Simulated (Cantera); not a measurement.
A perfectly stirred reactor is fed with 4.07 % C2H6, 26.4 % O2, 69.5 % N2, equivalence ratio 0.54, at 10.0 bar; it is adiabatic with a 725 K inlet, and is followed from long to short residence time, starting on the burning branch (τ in s: 0.36, 0.088, 0.022, 0.0052, 0.0013, 0.00031, 7.6e-05, 1.8e-05, 4.5e-06).

Cantera simulation using GRI-Mech 3.0 (53 species, 325 reactions); the numbers are that mechanism's predictions, not measurements.

Predict: blow-out, bracketed by the residence times tried; x(C2H6) at τ = 0.360 s; x(O2) at τ = 0.360 s; x(OH) at τ = 0.360 s; x(H2O) at τ = 0.360 s; x(N2O) at τ = 0.360 s; x(C2H6) at τ = 1.30 ms; x(O2) at τ = 1.30 ms; x(OH) at τ = 1.30 ms; x(H2O) at τ = 1.30 ms; x(N2O) at τ = 1.30 ms.

blow-out, bracketed by the residence times tried: burning at 18.0 µs, out at 4.50 µs
x(C2H6) at τ = 0.360 s: 1.18e-8
x(O2) at τ = 0.360 s: 0.115
x(OH) at τ = 0.360 s: 0.00255
x(H2O) at τ = 0.360 s: 0.118
x(N2O) at τ = 0.360 s: 1.40e-6
x(C2H6) at τ = 1.30 ms: 2.65e-6
x(O2) at τ = 1.30 ms: 0.119
x(OH) at τ = 1.30 ms: 0.00328
x(H2O) at τ = 1.30 ms: 0.117
x(N2O) at τ = 1.30 ms: 1.94e-6
